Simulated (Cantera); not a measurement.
A closed system holds: 1 mol Al, 13 mol NH3, 1.8 mol CO, at 973 K and 0.00133 bar.

Equilibrium computed with Cantera from the NASA thermochemical tables; the gas is ideal and each condensed phase is pure. Candidate condensed phases: Al, AlN, Al2O3, C, C6H6, C7H8, C8H18, H2O; 148 gas species. Kinetics and transport are ignored.

Base state: H2 0.741, N2 0.247, CO 0.0114, CH4 9.42e-5 (mole fractions); condensed: Al2O3(s) + C(graphite).

Q: What changes in the equilibrium state with this change: temperature from 973 K to 1898 K?

A: 
```csv
species,before,after
H2,0.741,0.663
N2,0.247,0.224
CO,0.0114,0.0617
Al,<1e-9,0.0336
H,2.55e-8,0.0174
AlH,<1e-9,0.000353
Al2O,<1e-9,0.000249
"Al2O3(s), mol",0.500,0
"C(graphite), mol",1.50,0
```
